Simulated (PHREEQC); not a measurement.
PHREEQC input (ion-association model, wateq4f.dat):

```
SOLUTION 1
  temp 25
  units mg/L
  pH 3.1
  pe 10
  Na 48
  K 13.6
  Ca 164
  Mg 19.7
  Cl 77.1
  S(6) 566 as SO4
  Sr 0.648
END
```

Output:

```
Initial solution 1.

-----------------------------Solution composition------------------------------

	Elements           Molality       Moles

	Ca                4.095e-03   4.095e-03
	Cl                2.177e-03   2.177e-03
	K                 3.481e-04   3.481e-04
	Mg                8.110e-04   8.110e-04
	Na                2.090e-03   2.090e-03
	S(6)              5.897e-03   5.897e-03
	Sr                7.402e-06   7.402e-06

----------------------------Description of solution----------------------------

                                       pH  =   3.100
                                       pe  =  10.000
                        Activity of water  =   1.000
                 Ionic strength (mol/kgw)  =   1.922e-02
                       Mass of water (kg)  =   1.000e+00
                 Total alkalinity (eq/kg)  =  -1.128e-03
                       Temperature (°C)  =  25.00
                  Electrical balance (eq)  =  -5.777e-04
 Percent error, 100*(Cat-|An|)/(Cat+|An|)  =  -2.61
                               Iterations  =   4
                                  Total H  = 1.110136e+02
                                  Total O  = 5.552981e+01

----------------------------Distribution of species----------------------------

                                               Log       Log       Log    mole V
   Species          Molality    Activity  Molality  Activity     Gamma  cm³/mol

   H+              8.916e-04   7.943e-04    -3.050    -3.100    -0.050      0.00
   OH-             1.450e-11   1.260e-11   -10.839   -10.900    -0.061     (0)
   H2O             5.551e+01   9.997e-01     1.744    -0.000     0.000     18.07
Ca            4.095e-03
   Ca+2            3.128e-03   1.854e-03    -2.505    -2.732    -0.227     (0)
   CaSO4           9.619e-04   9.662e-04    -3.017    -3.015     0.002     (0)
   CaHSO4+         5.152e-06   4.496e-06    -5.288    -5.347    -0.059     (0)
   CaOH+           4.401e-13   3.873e-13   -12.356   -12.412    -0.056     (0)
Cl            2.177e-03
   Cl-             2.177e-03   1.893e-03    -2.662    -2.723    -0.061     (0)
H(0)          8.894e-30
   H2              4.447e-30   4.467e-30   -29.352   -29.350     0.002     (0)
K             3.481e-04
   K+              3.419e-04   2.973e-04    -3.466    -3.527    -0.061     (0)
   KSO4-           6.218e-06   5.456e-06    -5.206    -5.263    -0.057     (0)
Mg            8.110e-04
   Mg+2            5.940e-04   3.560e-04    -3.226    -3.449    -0.222     (0)
   MgSO4           2.170e-04   2.180e-04    -3.664    -3.662     0.002     (0)
   MgOH+           1.845e-12   1.627e-12   -11.734   -11.789    -0.055     (0)
Na            2.090e-03
   Na+             2.063e-03   1.803e-03    -2.686    -2.744    -0.058     (0)
   NaSO4-          2.690e-05   2.361e-05    -4.570    -4.627    -0.057     (0)
O(0)          4.158e-34
   O2              2.079e-34   2.088e-34   -33.682   -33.680     0.002     (0)
S(6)          5.897e-03
   SO4-2           4.447e-03   2.612e-03    -2.352    -2.583    -0.231     (0)
   CaSO4           9.619e-04   9.662e-04    -3.017    -3.015     0.002     (0)
   HSO4-           2.309e-04   2.017e-04    -3.637    -3.695    -0.059     (0)
   MgSO4           2.170e-04   2.180e-04    -3.664    -3.662     0.002     (0)
   NaSO4-          2.690e-05   2.361e-05    -4.570    -4.627    -0.057     (0)
   KSO4-           6.218e-06   5.456e-06    -5.206    -5.263    -0.057     (0)
   CaHSO4+         5.152e-06   4.496e-06    -5.288    -5.347    -0.059     (0)
   SrSO4           1.714e-06   1.722e-06    -5.766    -5.764     0.002     (0)
Sr            7.402e-06
   Sr+2            5.688e-06   3.381e-06    -5.245    -5.471    -0.226     (0)
   SrSO4           1.714e-06   1.722e-06    -5.766    -5.764     0.002     (0)
   SrOH+           2.492e-16   2.183e-16   -15.603   -15.661    -0.058     (0)

------------------------------Saturation indices-------------------------------

  Phase               SI** log IAP   log K(298 K,   1 atm)

  Brucite         -14.09      2.75   16.84  Mg(OH)2
  Celestite        -1.42     -8.05   -6.63  SrSO4
  Epsomite         -3.89     -6.03   -2.14  MgSO4:7H2O
  Gypsum           -0.73     -5.32   -4.58  CaSO4:2H2O
  H2(g)           -26.20    -29.35   -3.15  H2
  H2O(g)           -1.51     -0.00    1.51  H2O
  Halite           -7.05     -5.47    1.58  NaCl
  Mirabilite       -6.96     -8.07   -1.11  Na2SO4:10H2O
  O2(g)           -30.79    -33.68   -2.89  O2
  Portlandite     -19.33      3.47   22.80  Ca(OH)2
  Thenardite       -7.89     -8.07   -0.18  Na2SO4

**For a gas, SI = log10(fugacity). Fugacity = pressure * phi / 1 atm.
  For ideal gases, phi = 1.
```

Precipitation was switched off in this run. Rows of some solids may be left out of the saturation table.
